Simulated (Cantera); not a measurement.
Source: NASA polynomial tables (part measured, part estimated), evaluated in Cantera. Values are per mole of reaction as written; species without (g) are pure solids or liquids, kept so even where they would boil at 1 bar.

Zr + NO2(g) → N(g) + ZrO2

```csv
T (K),ΔH° (kJ),ΔS° (J/K),ΔG° (kJ),log10 K,condensed phases
1400,-646.0,-54.2,-570.2,21.27,"Zr(β), ZrO2(monoclinic)"
1500,[?],[?],[?],[?],"Zr(β), ZrO2(tetragonal)"
1600,[?],[?],[?],[?],"Zr(β), ZrO2(tetragonal)"
1700,-637.1,-48.2,-555.2,17.06,"Zr(β), ZrO2(tetragonal)"
1800,-636.5,-47.9,-550.4,15.97,"Zr(β), ZrO2(tetragonal)"
1900,-636.0,-47.6,-545.6,15.00,"Zr(β), ZrO2(tetragonal)"
```

Task: Some entries are withheld; supply them.

Result: 
- 1500, ΔH° (kJ): -638.7
- 1500, ΔS° (J/K): -49.2
- 1500, ΔG° (kJ): -564.9
- 1500, log10 K: 19.67
- 1600, ΔH° (kJ): -637.8
- 1600, ΔS° (J/K): -48.6
- 1600, ΔG° (kJ): -560.0
- 1600, log10 K: 18.28
